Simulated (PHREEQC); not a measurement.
PHREEQC input (Pitzer model, pitzer.dat):

```
SOLUTION 1
  temp 25
  units mol/kgw
  pH 7 charge
  Cl 3
  Ca 1.5
  Si 4.2e-05
END
```

Output (species under 1e-08 mol/kgw left out):

```
Initial solution 1.

-----------------------------Solution composition------------------------------

	Elements           Molality       Moles

	Ca                1.500e+00   1.500e+00
	Cl                3.000e+00   3.000e+00
	Si                4.200e-05   4.200e-05

----------------------------Description of solution----------------------------

                                       pH  =   6.096      Charge balance
                                       pe  =   4.000
    Specific Conductance (µS/cm,  25°C)  = 113984
                        Density (g/cm³)  =   1.12138
                               Volume (L)  =   1.04022
                        Activity of water  =   0.907
                 Ionic strength (mol/kgw)  =   4.500e+00
                       Mass of water (kg)  =   1.000e+00
                 Total alkalinity (eq/kg)  =   9.818e-16
                       Temperature (°C)  =  25.00
                  Electrical balance (eq)  =  -8.935e-12
 Percent error, 100*(Cat-|An|)/(Cat+|An|)  =  -0.00
                               Iterations  =  12
                         Gamma iterations  =   6
                      Osmotic coefficient  =   1.21037
                         Density of water  =   0.99704
                                  Total H  = 1.110126e+02
                                  Total O  = 5.550638e+01

----------------------------Distribution of species----------------------------

                                                    MacInnes  MacInnes
                                MacInnes       Log       Log       Log    mole V
   Species          Molality    Activity  Molality  Activity     Gamma  cm³/mol

   H+              3.502e-07   8.025e-07    -6.456    -6.096     0.360      0.00
   OH-             2.373e-07   1.143e-08    -6.625    -7.942    -1.317      2.77
   H2O             5.551e+01   9.065e-01     1.744    -0.043     0.000     18.07
Ca            1.500e+00
   Ca+2            1.500e+00   1.026e+00     0.176     0.011    -0.165    -14.86
Cl            3.000e+00
   Cl-             3.000e+00   1.754e+00     0.477     0.244    -0.233     19.85
Si            4.200e-05
   H4SiO4          4.189e-05   8.554e-05    -4.378    -4.068     0.310     52.08
   H3SiO4-         1.129e-07   1.572e-08    -6.947    -7.804    -0.856     29.95

------------------------------Saturation indices-------------------------------

  Phase               SI** log IAP   log K(298 K,   1 atm)

  Chalcedony       -0.43     -3.98   -3.55  SiO2
  H2O(g)           -1.55     -0.04    1.50  H2O
  Portlandite     -10.68    -15.87   -5.19  Ca(OH)2
  Quartz           -0.00     -3.98   -3.98  SiO2
  SiO2(a)          -1.32     -3.98   -2.66  SiO2

**For a gas, SI = log10(fugacity). Fugacity = pressure * phi / 1 atm.
  For ideal gases, phi = 1.
```

Precipitation was switched off in this run. In brines, pH and single-ion activities rest on the MacInnes convention. Rows of some solids may be left out of the saturation table. The pe isn't typed and stays at its default of 4, so the indices of metals, sulfur and redox gases mean little.
